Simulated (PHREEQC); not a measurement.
PHREEQC input (ion-association model, phreeqc.dat):

```
SOLUTION 1
  temp 25
  units mol/kgw
  pH 7 charge
  F 0.001192
  Si 3.2e-05
  S(6) 0.053
  C(4) 1 CO2(g) -1
END
```

Output (species under 1e-10 mol/kgw left out):

```
Initial solution 1.

-----------------------------Solution composition------------------------------

	Elements           Molality       Moles

	C(4)              3.338e-03   3.338e-03  Equilibrium with CO2(g)
	F                 1.192e-03   1.192e-03
	S(6)              5.300e-02   5.300e-02
	Si                3.200e-05   3.200e-05

----------------------------Description of solution----------------------------

                                       pH  =   1.252      Charge balance
                                       pe  =   4.000
    Specific Conductance (µS/cm,  25°C)  = 23129
                        Density (g/cm³)  =   1.00048
                               Volume (L)  =   1.00489
                        Activity of water  =   0.998
                 Ionic strength (mol/kgw)  =   8.138e-02
                       Mass of water (kg)  =   1.000e+00
                 Total alkalinity (eq/kg)  =  -1.072e-01
                       Total CO2 (mol/kg)  =   3.338e-03
                       Temperature (°C)  =  25.00
                  Electrical balance (eq)  =  -1.485e-16
 Percent error, 100*(Cat-|An|)/(Cat+|An|)  =  -0.00
                               Iterations  =  14
                                  Total H  = 1.111198e+02
                                  Total O  = 5.572502e+01

----------------------------Distribution of species----------------------------

                                               Log       Log       Log    mole V
   Species          Molality    Activity  Molality  Activity     Gamma  cm³/mol

   H+              6.720e-02   5.603e-02    -1.173    -1.252    -0.079      0.00
   H2O             5.551e+01   9.979e-01     1.744    -0.001     0.000     18.07
C(4)          3.338e-03
   CO2             3.338e-03   3.401e-03    -2.477    -2.468     0.008     34.43
   (CO2)2          2.084e-07   2.123e-07    -6.681    -6.673     0.008     68.87
   HCO3-           3.365e-08   2.694e-08    -7.473    -7.570    -0.097     25.11
F             1.192e-03
   HF              1.173e-03   1.196e-03    -2.931    -2.922     0.008     12.50
   F-              1.831e-05   1.423e-05    -4.737    -4.847    -0.110     -1.08
   HF2-            8.232e-08   6.528e-08    -7.084    -7.185    -0.101     22.30
   SiF6-2          1.014e-08   4.070e-09    -7.994    -8.390    -0.396     43.53
S(6)          5.300e-02
   HSO4-           3.882e-02   3.078e-02    -1.411    -1.512    -0.101     40.51
   SO4-2           1.418e-02   5.651e-03    -1.848    -2.248    -0.400     15.47
Si            3.200e-05
   H4SiO4          3.199e-05   3.259e-05    -4.495    -4.487     0.008     52.08
   SiF6-2          1.014e-08   4.070e-09    -7.994    -8.390    -0.396     43.53

------------------------------Saturation indices-------------------------------

  Phase               SI** log IAP   log K(298 K,   1 atm)

  Chalcedony       -0.93     -4.49   -3.55  SiO2
  CO2(g)           -1.00     -2.47   -1.47  CO2	 Pressure   0.1 atm, phi 0.999
  H2(g)           -10.55    -13.65   -3.10  H2
  H2O(g)           -1.50     -0.00    1.50  H2O
  O2(g)           -62.18    -65.08   -2.89  O2
  Quartz           -0.50     -4.49   -3.98  SiO2
  SiO2(a)          -1.77     -4.49   -2.71  SiO2

**For a gas, SI = log10(fugacity). Fugacity = pressure * phi / 1 atm.
  For ideal gases, phi = 1.
```

Precipitation was switched off in this run. SiF6-2 is the database's only silicon fluoride. Rows of some solids may be left out of the saturation table. The pe isn't typed and stays at its default of 4, so the indices of metals, sulfur and redox gases mean little.
